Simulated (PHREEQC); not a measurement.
Predominance of Ca at 25 °C: total Ca 7e-05 mol/kgw, in an inert sodium salt; pH is set by adding NaOH or an inert acid, and the ionic strength runs from 0.10 to 0.42 mol/kgw over the map. No CO2 enters from the air. The second axis is log10 of total P in mol/kgw; Ca is present as Ca, under 0.21 atm of O2. Only these solids could form: Portlandite, Hydroxyapatite.  Each point names the form that holds most of the Ca.

The numbers come from PHREEQC with the ion-association model, wateq4f.dat.

```
log total P | pH from 1 to 9 in steps of 0.67
  -1.2 | 1  1  1  1  1  1  1  1  1  3  2  2  2
 -1.62 | 1  1  1  1  1  1  1  1  1  1  2  2  2
 -2.03 | 1  1  1  1  1  1  1  1  1  1  2  2  2
 -2.45 | 1  1  1  1  1  1  1  1  1  1  2  2  2
 -2.87 | 1  1  1  1  1  1  1  1  1  1  1  2  2
 -3.28 | 1  1  1  1  1  1  1  1  1  1  1  2  2
  -3.7 | 1  1  1  1  1  1  1  1  1  1  1  1  2
 -4.12 | 1  1  1  1  1  1  1  1  1  1  1  1  2
 -4.53 | 1  1  1  1  1  1  1  1  1  1  1  1  1
 -4.95 | 1  1  1  1  1  1  1  1  1  1  1  1  1
 -5.37 | 1  1  1  1  1  1  1  1  1  1  1  1  1
 -5.78 | 1  1  1  1  1  1  1  1  1  1  1  1  1
  -6.2 | 1  1  1  1  1  1  1  1  1  1  1  1  1
```

Key: 1 = Ca+2, 2 = Hydroxyapatite (solid), 3 = CaHPO4 (aq).

Phases and species missing from the database can't appear, and slow reactions may keep a real system off this map. H3PO4, which wateq4f.dat lacks, is added to it with the constant of phreeqc.dat.
